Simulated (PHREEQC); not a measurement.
Part of a PHREEQC output (ion-association model, phreeqc.dat) (species under 1e-09 mol/kgw left out):

```
Initial solution 1.

-----------------------------Solution composition------------------------------

	Elements           Molality       Moles

	C(4)              5.578e-06   5.578e-06  Equilibrium with CO2(g)
	Cl                4.900e-05   4.900e-05
	N(5)              4.000e-02   4.000e-02
	Na                4.900e-05   4.900e-05
	Pb                2.000e-02   2.000e-02

----------------------------Description of solution----------------------------

                                       pH  =   4.778      Charge balance
                                       pe  =   4.000
    Specific Conductance (µS/cm,  70°C)  = 8695
                        Density (g/cm³)  =   0.98336
                               Volume (L)  =   1.02366
                        Activity of water  =   0.999
                 Ionic strength (mol/kgw)  =   5.283e-02
                       Mass of water (kg)  =   1.000e+00
                 Total alkalinity (eq/kg)  =  -1.449e-13
                       Total CO2 (mol/kg)  =   5.578e-06
                       Temperature (°C)  =  70.00
                  Electrical balance (eq)  =  -2.965e-13
 Percent error, 100*(Cat-|An|)/(Cat+|An|)  =  -0.00
                               Iterations  =  13
                                  Total H  = 1.110125e+02
                                  Total O  = 5.562625e+01

----------------------------Distribution of species----------------------------

                                               Log       Log       Log    mole V
   Species          Molality    Activity  Molality  Activity     Gamma  cm³/mol

   H+              1.984e-05   1.667e-05    -4.702    -4.778    -0.076      0.00
   OH-             1.222e-08   9.682e-09    -7.913    -8.014    -0.101     -3.90
   H2O             5.551e+01   9.990e-01     1.744    -0.000     0.000     18.43
C(4)          5.578e-06
   CO2             4.453e-06   4.507e-06    -5.351    -5.346     0.005     36.77
   PbHCO3+         8.925e-07   7.164e-07    -6.049    -6.145    -0.095     (0)
   HCO3-           1.635e-07   1.328e-07    -6.786    -6.877    -0.091     26.08
   PbCO3           6.916e-08   7.001e-08    -7.160    -7.155     0.005     (0)
Cl            4.900e-05
   Cl-             2.871e-05   2.284e-05    -4.542    -4.641    -0.099     18.04
   PbCl+           2.029e-05   1.629e-05    -4.693    -4.788    -0.095      9.07
N(5)          4.000e-02
   NO3-            3.641e-02   2.865e-02    -1.439    -1.543    -0.104     32.14
   PbNO3+          3.586e-03   2.879e-03    -2.445    -2.541    -0.095     (0)
Na            4.900e-05
   Na+             4.900e-05   3.954e-05    -4.310    -4.403    -0.093      0.19
Pb            2.000e-02
   Pb+2            1.636e-02   6.793e-03    -1.786    -2.168    -0.382    -15.67
   PbNO3+          3.586e-03   2.879e-03    -2.445    -2.541    -0.095     (0)
   PbCl+           2.029e-05   1.629e-05    -4.693    -4.788    -0.095      9.07
   PbOH+           9.889e-06   7.938e-06    -5.005    -5.100    -0.095     (0)
   Pb2OH+3         8.728e-06   1.207e-06    -5.059    -5.918    -0.859     (0)
   PbHCO3+         8.925e-07   7.164e-07    -6.049    -6.145    -0.095     (0)
   PbCO3           6.916e-08   7.001e-08    -7.160    -7.155     0.005     (0)
   Pb3(OH)4+2      4.527e-09   1.879e-09    -8.344    -8.726    -0.382     (0)

------------------------------Saturation indices-------------------------------

  Phase               SI** log IAP   log K(343 K,   1 atm)

  Cerussite        -1.73    -14.39  -12.66  PbCO3
  CO2(g)           -3.50     -5.35   -1.85  CO2	 Pressure   0.0 atm, phi 1.000
  H2(g)           -17.74    -20.88   -3.14  H2
  H2O(g)           -0.52     -0.00    0.51  H2O
  Halite          -10.65     -9.04    1.60  NaCl
  O2(g)           -34.92    -38.01   -3.09  O2
  Pb(OH)2           0.58      7.39    6.81  Pb(OH)2

**For a gas, SI = log10(fugacity). Fugacity = pressure * phi / 1 atm.
  For ideal gases, phi = 1.
```

What share of the C does its main species hold, and what mean charge does dissolved C carry?

CO2 holds 80 % of the C; over all its species the charge per C is 0.13.

Precipitation was switched off in this run. Saturation is exceeded, for instance for Pb(OH)2; the values hold only as long as no solid forms. Species that the database lacks are ignored. Constants without temperature data keep their 25 °C values here. Rows of some solids may be left out of the saturation table. The pe isn't typed and stays at its default of 4, so the indices of metals, sulfur and redox gases mean little. The printed conductance leaves out ions that have no diffusion coefficient in the database. Solids whose constants lack an enthalpy keep their 25 °C log K in the table.
